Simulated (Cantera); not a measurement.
An isothermal, constant-pressure homogeneous reactor starts with 1.56 % C₂H₆, 0.975 % O₂, 97.5 % N₂, equivalence ratio 5.6, at 1200 K and 9750 Torr.

Computed with Cantera and GRI-Mech 3.0 (53 species, 325 reactions). GRI-Mech 3.0 stops at C3 and has no aromatics, soot or wall deposition, so with more carbon than oxygen in the feed, carbon stays in small species such as C2H2 where larger ones or solid carbon would form. The pressure lies above the range GRI-Mech 3.0 was tuned for (to about 10 atm).

x: mole fraction; the columns are a selection and need not sum to one.

```json
[
 {"t (s)": "1.00e-5", "x C₂H₆": "0.0156", "x O₂": "0.00975", "x H₂O": "4.91e-9", "x HCN": "<1e-12", "x H₂": "4.90e-8", "x CO₂": "<1e-12", "x HCO": "<1e-12"},
 {"t (s)": "3.23e-5", "x C₂H₆": "0.0156", "x O₂": "0.00975", "x H₂O": "8.39e-8", "x HCN": "<1e-12", "x H₂": "7.20e-7", "x CO₂": "1.12e-11", "x HCO": "<1e-12"},
 {"t (s)": "0.000104", "x C₂H₆": "0.0156", "x O₂": "0.00974", "x H₂O": "1.53e-6", "x HCN": "<1e-12", "x H₂": "6.89e-6", "x CO₂": "1.65e-10", "x HCO": "2.76e-12"},
 {"t (s)": "0.000337", "x C₂H₆": "0.0155", "x O₂": "0.00971", "x H₂O": "2.64e-5", "x HCN": "<1e-12", "x H₂": "5.49e-5", "x CO₂": "1.52e-9", "x HCO": "5.96e-11"},
 {"t (s)": "0.00109", "x C₂H₆": "0.0142", "x O₂": "0.00934", "x H₂O": "0.000618", "x HCN": "<1e-12", "x H₂": "0.000761", "x CO₂": "1.54e-7", "x HCO": "2.48e-9"},
 {"t (s)": "0.00352", "x C₂H₆": "0.00165", "x O₂": "0.00132", "x H₂O": "0.00909", "x HCN": "2.34e-10", "x H₂": "0.0104", "x CO₂": "0.000180", "x HCO": "5.20e-8"},
 {"t (s)": "0.0114", "x C₂H₆": "0.000532", "x O₂": "8.97e-5", "x H₂O": "0.00976", "x HCN": "3.53e-10", "x H₂": "0.0122", "x CO₂": "0.000275", "x HCO": "1.15e-9"},
 {"t (s)": "0.0367", "x C₂H₆": "(withheld)", "x O₂": "(withheld)", "x H₂O": "0.00978", "x HCN": "3.71e-10", "x H₂": "0.0126", "x CO₂": "0.000290", "x HCO": "9.91e-11"},
 {"t (s)": "0.119", "x C₂H₆": "0.000190", "x O₂": "1.60e-7", "x H₂O": "0.00977", "x HCN": "3.78e-10", "x H₂": "0.0130", "x CO₂": "0.000299", "x HCO": "4.19e-11"},
 {"t (s)": "0.383", "x C₂H₆": "(withheld)", "x O₂": "9.93e-12", "x H₂O": "0.00974", "x HCN": "3.80e-10", "x H₂": "0.0134", "x CO₂": "0.000319", "x HCO": "3.59e-11"},
 {"t (s)": "1.24", "x C₂H₆": "0.000141", "x O₂": "<1e-12", "x H₂O": "0.00968", "x HCN": "3.81e-10", "x H₂": "0.0131", "x CO₂": "0.000377", "x HCO": "3.11e-11"},
 {"t (s)": "4.00", "x C₂H₆": "0.000113", "x O₂": "<1e-12", "x H₂O": "0.00953", "x HCN": "3.83e-10", "x H₂": "0.0119", "x CO₂": "0.000530", "x HCO": "2.26e-11"}
]
```

Complete the blanks.


- 0.0367, x C₂H₆: 0.000288
- 0.0367, x O₂: 8.16e-6
- 0.383, x C₂H₆: 0.000161
